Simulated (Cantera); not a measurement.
Cantera run:

```python
import numpy as np
import cantera as ct

gas_names = """
    N CH3 C3H8
""".split()
cond_names = """
    TiC(s) TiC(L) TiN(s) TiN(L)
""".split()


# ... load() reads the species with a 1 bar reference pressure and builds the phases ...
species = {s.name: s for s in load("nasa_gas.yaml", gas_names) + load("nasa_condensed.yaml", cond_names)}
# Each term lists the table entries of one substance; the one whose range holds T is used.
reactions = {
    'TiC + N(g) + 8 CH3(g) = TiN + 3 C3H8(g)':
        [(-1, ['TiC(s)', 'TiC(L)']), (-1, ['N']), (-8, ['CH3']), (1, ['TiN(s)', 'TiN(L)']), (3, ['C3H8'])],
}


def pick(names, T):
    return next(species[n] for n in names if species[n].thermo.min_temp <= T <= species[n].thermo.max_temp)


results = []
for label, terms in reactions.items():
    print(label)
    print("     T/K   dH/kJ  dS/(J/K)   dG/kJ   log10 K")
    for T in [1273, 1423, 1573, 1723, 1873, 2023]:
        used = [(nu, pick(names, T)) for nu, names in terms]
        dH = sum(nu * s.thermo.h(T) for nu, s in used) / 1e6
        dS = sum(nu * s.thermo.s(T) for nu, s in used) / 1e3
        dG = dH - T * dS / 1e3
        logK = -dG * 1e6 / (ct.gas_constant * T * np.log(10))
        results.append((label, T, dH, dS, dG, logK, [s.name for _, s in used]))
        print(f"{T:8g} {dH:8.1f} {dS:8.1f} {dG:8.1f} {logK:8.2f}")
```

It prints:

```
TiC + N(g) + 8 CH3(g) = TiN + 3 C3H8(g)
     T/K   dH/kJ  dS/(J/K)   dG/kJ   log10 K
    1273  -2117.5   -918.0   -948.8    38.93
    1423  -2110.4   -912.7   -811.5    29.79
    1573  -2102.6   -907.6   -675.0    22.41
    1723  -2094.3   -902.5   -539.3    16.35
    1873  -2085.6   -897.7   -404.2    11.27
    2023  -2076.7   -893.1   -269.9     6.97
```

Source: NASA polynomial tables (part measured, part estimated), evaluated in Cantera. TiN, TiC: taken at fixed stoichiometry. Condensed species are held in their standard states even where they would react or evaporate.
